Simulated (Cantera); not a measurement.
# Premixed flame

A freely propagating, adiabatic, planar premixed flame of 5.24 % CH4, 0.890 % C2H6, 0.456 % C3H8, 19.6 % O2, 73.8 % N2, equivalence ratio 0.81, unburnt at 675 K and 533 Torr; mixture-averaged transport, grid criteria slope 0.08 and curve 0.16, no radiation.

Model: GRI-Mech 3.0 (53 species, 325 reactions), integrated in Cantera. Burning velocities carry a grid error of a few per cent, more on coarse grids.

| z (mm) | T (K) | u (m/s) | x CH4 | x C2H6 | x C3H8 | x CH2CO | x H2O2 | x C2H4 |
|---|---|---|---|---|---|---|---|---|
| -1.29 | 675 | 1.62 | 0.0523 | 0.00890 | 0.00455 | <1e-8 | 1.55e-8 | 2.28e-7 |
| -0.860 | 676 | 1.63 | 0.0522 | 0.00888 | 0.00455 | 4.30e-8 | 1.70e-7 | 3.29e-6 |
| -0.645 | 681 | 1.64 | 0.0519 | 0.00886 | 0.00454 | 2.56e-7 | 7.10e-7 | 1.67e-5 |
| -0.430 | 713 | 1.73 | 0.0503 | 0.00871 | 0.00448 | 3.14e-6 | 3.76e-6 | 0.000141 |
| -0.215 | 971 | 2.39 | 0.0397 | 0.00694 | 0.00341 | 8.03e-5 | 1.40e-5 | 0.00139 |
| -0.107 | 1316 | 3.28 | 0.0246 | 0.00334 | 0.00126 | 0.000298 | 1.27e-5 | 0.00235 |
| 0 | 1674 | 4.22 | 0.00742 | 0.000266 | 4.63e-5 | 0.000353 | 1.65e-6 | 0.000992 |
| 0.107 | 1832 | 4.62 | 0.000786 | 1.44e-6 | 5.82e-8 | 7.58e-5 | 3.99e-7 | 5.82e-5 |
| 0.215 | 1877 | 4.72 | 4.44e-5 | <1e-8 | <1e-8 | 5.44e-6 | 3.02e-7 | 1.21e-6 |
| 0.430 | 1926 | 4.82 | 1.89e-7 | <1e-8 | <1e-8 | 2.73e-8 | 2.63e-7 | <1e-8 |
| 0.860 | 1991 | 4.95 | <1e-8 | <1e-8 | <1e-8 | <1e-8 | 2.07e-7 | <1e-8 |
| 1.72 | 2070 | 5.12 | <1e-8 | <1e-8 | <1e-8 | <1e-8 | 1.52e-7 | <1e-8 |
| 3.44 | 2148 | 5.29 | <1e-8 | <1e-8 | <1e-8 | <1e-8 | 1.13e-7 | <1e-8 |
x: mole fraction of selected species; z is measured from the peak of heat release.

The laminar burning velocity comes out as 162 cm/s. The thermal thickness is 0.430 mm and the peak x(CH2CO) is 0.000404. The peak x(H2O2) comes out as 1.53e-5, the peak x(C2H4) is 0.00235 and the grid points is 150.
